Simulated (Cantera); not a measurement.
What does this Cantera script print?

```python
import numpy as np
import cantera as ct

gas_names = """
    NH3 H2O NO
""".split()
cond_names = """
    HgO(s) Hg(cr) Hg(L)
""".split()


# ... load() reads the species with a 1 bar reference pressure and builds the phases ...
species = {s.name: s for s in load("nasa_gas.yaml", gas_names) + load("nasa_condensed.yaml", cond_names)}
# Each term lists the table entries of one substance; the one whose range holds T is used.
reactions = {
    '5 HgO + 2 NH3(g) = 3 H2O(g) + 5 Hg + 2 NO(g)':
        [(-5, ['HgO(s)']), (-2, ['NH3']), (3, ['H2O']), (5, ['Hg(cr)', 'Hg(L)']), (2, ['NO'])],
}


def pick(names, T):
    return next(species[n] for n in names if species[n].thermo.min_temp <= T <= species[n].thermo.max_temp)


results = []
for label, terms in reactions.items():
    print(label)
    print("     T/K   dH/kJ  dS/(J/K)   dG/kJ   log10 K")
    for T in [300, 423, 473, 523, 573, 623, 673, 723, 773]:
        used = [(nu, pick(names, T)) for nu, names in terms]
        dH = sum(nu * s.thermo.h(T) for nu, s in used) / 1e6
        dS = sum(nu * s.thermo.s(T) for nu, s in used) / 1e3
        dG = dH - T * dS / 1e3
        logK = -dG * 1e6 / (ct.gas_constant * T * np.log(10))
        results.append((label, T, dH, dS, dG, logK, [s.name for _, s in used]))
        print(f"{T:8g} {dH:8.1f} {dS:8.1f} {dG:8.1f} {logK:8.2f}")
```

It prints:

```
5 HgO + 2 NH3(g) = 3 H2O(g) + 5 Hg + 2 NO(g)
     T/K   dH/kJ  dS/(J/K)   dG/kJ   log10 K
     300      2.9    631.2   -186.5    32.47
     423      1.8    628.5   -264.1    32.61
     473      0.3    625.3   -295.4    32.62
     523     -1.6    621.4   -326.6    32.62
     573     -4.0    617.1   -357.5    32.59
     623     -6.7    612.6   -388.3    32.55
     673     -9.6    608.0   -418.8    32.50
     723    -12.8    603.4   -449.1    32.44
     773    -16.2    598.8   -479.1    32.38
```

Cantera with NASA thermochemical tables; ideal gases at 1 bar, condensed phases pure. Condensed species are held in their standard states even where they would react or evaporate.
